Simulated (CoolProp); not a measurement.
A single-stage vapour-compression cycle with the fluid: evaporating at 249.15 K (dew point), condensing at 302.15 K (bubble point), superheat 2 K, subcooling 5 K, compressor efficiency 0.7, no pressure losses. The same conditions are run with several fluids, on thermodynamics alone (safety and materials aside).

The numbers come from the reference Helmholtz-energy equation of state of each fluid (1-butene: Lemmon 2005; R1336mzz(E): Akasaka 2023; R1234ze(E): Thol 2016; isobutane: Bücker 2006; R152A: Outcalt 1996; R143a: Lemmon and Jacobsen 2000) in CoolProp.

**Question.** Rank 1-butene, R1336mzz(E), R1234ze(E), isobutane, R152A, R143a by cooling COP, highest first.

**Answer.** 1-butene (2.79), R152A (2.76), isobutane (2.71), R1234ze(E) (2.65), R1336mzz(E) (2.61), R143a (2.52)

| fluid | pressure ratio | discharge temperature (K) | refrigerating effect (kJ/kg) | volumetric capacity (kJ/m³) |
|---|---|---|---|---|
| 1-butene | 6.97 | 330.0 | 306 | 404 |
| R1336mzz(E) | 9.84 | 309.9 | 112 | 202 |
| R1234ze(E) | 6.94 | 319.6 | 137 | 626 |
| isobutane | 6.44 | 318.9 | 269 | 470 |
| R152A | 6.61 | 347.8 | 250 | 837 |
| R143a | 5.15 | 326.8 | 139 | 1670 |
